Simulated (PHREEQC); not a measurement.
Part of a PHREEQC output (ion-association model, phreeqc.dat) (species under 1e-09 mol/kgw left out):

```
Initial solution 1.

-----------------------------Solution composition------------------------------

	Elements           Molality       Moles

	F                 5.420e-03   5.420e-03
	Na                3.200e-04   3.200e-04
	Si                1.400e-05   1.400e-05

----------------------------Description of solution----------------------------

                                       pH  =   2.874      Charge balance
                                       pe  =   4.000
    Specific Conductance (µS/cm,  32°C)  = 672
                        Density (g/cm³)  =   0.99509
                               Volume (L)  =   1.00505
                        Activity of water  =   1.000
                 Ionic strength (mol/kgw)  =   1.732e-03
                       Mass of water (kg)  =   1.000e+00
                 Total alkalinity (eq/kg)  =  -5.100e-03
                       Temperature (°C)  =  32.00
                  Electrical balance (eq)  =  -1.511e-18
 Percent error, 100*(Cat-|An|)/(Cat+|An|)  =  -0.00
                               Iterations  =  16
                                  Total H  = 1.110175e+02
                                  Total O  = 5.550622e+01

----------------------------Distribution of species----------------------------

                                               Log       Log       Log    mole V
   Species          Molality    Activity  Molality  Activity     Gamma  cm³/mol

   H+              1.398e-03   1.338e-03    -2.854    -2.874    -0.019      0.00
   H2O             5.551e+01   9.999e-01     1.744    -0.000     0.000     18.11
F             5.420e-03
   HF              3.623e-03   3.624e-03    -2.441    -2.441     0.000     12.79
   F-              1.666e-03   1.589e-03    -2.778    -2.799    -0.021     -1.28
   HF2-            2.431e-05   2.319e-05    -4.614    -4.635    -0.020     22.33
   SiF6-2          1.373e-05   1.141e-05    -4.862    -4.943    -0.080     42.94
   NaF             2.790e-07   2.791e-07    -6.554    -6.554     0.000      7.50
Na            3.200e-04
   Na+             3.197e-04   3.052e-04    -3.495    -3.515    -0.020     -1.13
   NaF             2.790e-07   2.791e-07    -6.554    -6.554     0.000      7.50
Si            1.400e-05
   SiF6-2          1.373e-05   1.141e-05    -4.862    -4.943    -0.080     42.94
   H4SiO4          2.735e-07   2.737e-07    -6.563    -6.563     0.000     51.54

------------------------------Saturation indices-------------------------------

  Phase               SI** log IAP   log K(305 K,   1 atm)

  Chalcedony       -3.09     -6.56   -3.47  SiO2
  H2(g)           -13.81    -16.93   -3.12  H2
  H2O(g)           -1.33     -0.00    1.33  H2O
  O2(g)           -53.38    -56.32   -2.94  O2
  Quartz           -2.68     -6.56   -3.88  SiO2
  SiO2(a)          -3.91     -6.56   -2.66  SiO2

**For a gas, SI = log10(fugacity). Fugacity = pressure * phi / 1 atm.
  For ideal gases, phi = 1.
```

Question: What share of the F does its main species hold, and what mean charge does dissolved F carry?

Answer: HF holds 67 % of the F; over all its species the charge per F is -0.32.

Precipitation was switched off in this run. Complexes and solids missing from the database can't appear. SiF6-2 is the database's only silicon fluoride. Rows of some solids may be left out of the saturation table. The pe isn't typed and stays at its default of 4, so the indices of metals, sulfur and redox gases mean little. Solids whose constants lack an enthalpy keep their 25 °C log K in the table.
